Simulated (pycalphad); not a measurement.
# Phase fractions of Si-40.1Cu (at.%)

Source of the numbers: pycalphad with the COST 507 light-alloy database (1999); pressure 1 atm. The data set is of 1999 and partly superseded. Phase fractions are per mole of atoms. Kinetics are ignored, which matters at the lower temperatures.

| T (°C) | liquid | diamond (Si) | CU19SI6_ETA |
|---|---|---|---|
| 1177 | 1.000 | - | - |
| 1077 | 0.820 | 0.180 | - |
| 977 | 0.682 | 0.318 | - |
| 877 | 0.611 | 0.389 | - |
| 777 | - | 0.472 | 0.528 |
| 677 | - | 0.472 | 0.528 |
| 577 | - | 0.472 | 0.528 |
| 477 | - | 0.472 | 0.528 |
| 377 | - | 0.472 | 0.528 |
| 277 | - | 0.472 | 0.528 |

Database names, with the compositions (at.%) that they take in these runs: CU19SI6_ETA: Cu 76 Si 24.
